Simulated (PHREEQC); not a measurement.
PHREEQC input (ion-association model, wateq4f.dat):

```
SOLUTION_MASTER_SPECIES
  Tma  Tma+  0  Tma  74.145  # tetramethylammonium, taken as a free cation
SOLUTION_SPECIES
  Tma+ = Tma+
    -log_k 0
    -gamma 4.0 0
SOLUTION 1
  temp 25
  units mol/kgw
  pH 7 charge
  K 0.014
  Si 0.0011
  Na 0.0022
  Cl 0.15
  Tma 0.15
  C(4) 1 CO2(g) -3.4
END
```

Output (species under 1e-08 mol/kgw left out):

```
Initial solution 1.

-----------------------------Solution composition------------------------------

	Elements           Molality       Moles

	C(4)              1.395e-02   1.395e-02  Equilibrium with CO2(g)
	Cl                1.500e-01   1.500e-01
	K                 1.400e-02   1.400e-02
	Na                2.200e-03   2.200e-03
	Si                1.100e-03   1.100e-03
	Tma               1.500e-01   1.500e-01

----------------------------Description of solution----------------------------

                                       pH  =   9.179      Charge balance
                                       pe  =   4.000
                        Activity of water  =   0.994
                 Ionic strength (mol/kgw)  =   1.681e-01
                       Mass of water (kg)  =   1.000e+00
                 Total alkalinity (eq/kg)  =   1.620e-02
                       Total CO2 (mol/kg)  =   1.395e-02
                       Temperature (°C)  =  25.00
                  Electrical balance (eq)  =  -4.895e-10
 Percent error, 100*(Cat-|An|)/(Cat+|An|)  =  -0.00
                               Iterations  =   9
                                  Total H  = 1.110285e+02
                                  Total O  = 5.555248e+01

----------------------------Distribution of species----------------------------

                                               Log       Log       Log    mole V
   Species          Molality    Activity  Molality  Activity     Gamma  cm³/mol

   OH-             2.083e-05   1.502e-05    -4.681    -4.823    -0.142     (0)
   H2O             5.551e+01   9.944e-01     1.744    -0.002     0.000     18.07
C(4)          1.395e-02
   HCO3-           1.195e-02   9.044e-03    -1.923    -2.044    -0.121     (0)
   CO3-2           1.952e-03   6.400e-04    -2.710    -3.194    -0.484     (0)
   NaCO3-          2.568e-05   1.943e-05    -4.590    -4.711    -0.121     (0)
   CO2             1.304e-05   1.355e-05    -4.885    -4.868     0.017     (0)
   NaHCO3          7.980e-06   8.295e-06    -5.098    -5.081     0.017     (0)
Cl            1.500e-01
   Cl-             1.500e-01   1.088e-01    -0.824    -0.964    -0.140     (0)
K             1.400e-02
   K+              1.400e-02   1.015e-02    -1.854    -1.993    -0.140     (0)
Na            2.200e-03
   Na+             2.166e-03   1.631e-03    -2.664    -2.788    -0.123     (0)
   NaCO3-          2.568e-05   1.943e-05    -4.590    -4.711    -0.121     (0)
   NaHCO3          7.980e-06   8.295e-06    -5.098    -5.081     0.017     (0)
Si            1.100e-03
   H4SiO4          8.357e-04   8.687e-04    -3.078    -3.061     0.017     (0)
   H3SiO4-         2.643e-04   1.933e-04    -3.578    -3.714    -0.136     (0)
   H2SiO4-2        6.049e-08   1.983e-08    -7.218    -7.703    -0.484     (0)
Tma           1.500e-01
   Tma+            1.500e-01   1.097e-01    -0.824    -0.960    -0.136     (0)

------------------------------Saturation indices-------------------------------

  Phase               SI** log IAP   log K(298 K,   1 atm)

  Chalcedony        0.50     -3.06   -3.55  SiO2
  CO2(g)           -3.40     -4.87   -1.47  CO2
  Cristobalite      0.53     -3.06   -3.59  SiO2
  H2(g)           -26.36    -29.51   -3.15  H2
  H2O(g)           -1.51     -0.00    1.51  H2O
  Halite           -5.33     -3.75    1.58  NaCl
  Nahcolite        -4.28     -4.83   -0.55  NaHCO3
  Natron           -7.48     -8.79   -1.31  Na2CO3:10H2O
  O2(g)           -30.48    -33.37   -2.89  O2
  Quartz            0.92     -3.06   -3.98  SiO2
  Silicagel        -0.04     -3.06   -3.02  SiO2
  SiO2(a)          -0.34     -3.06   -2.71  SiO2
  Thermonatrite    -8.90     -8.77    0.12  Na2CO3:H2O
  Trona           -12.81    -13.61   -0.80  NaHCO3:Na2CO3:2H2O

**For a gas, SI = log10(fugacity). Fugacity = pressure * phi / 1 atm.
  For ideal gases, phi = 1.
```

No solid was allowed to form. The solution is supersaturated, for example in Quartz (slow to form), Chalcedony (slow to form), so a real one may precipitate; this is no full list. Complexes and solids missing from the database can't appear. (CH3)4N+ isn't in the database: it is added as a free cation with an ion size of 4 Å. Rows of some solids may be left out of the saturation table. The pe isn't typed and stays at its default of 4, so the indices of metals, sulfur and redox gases mean little.
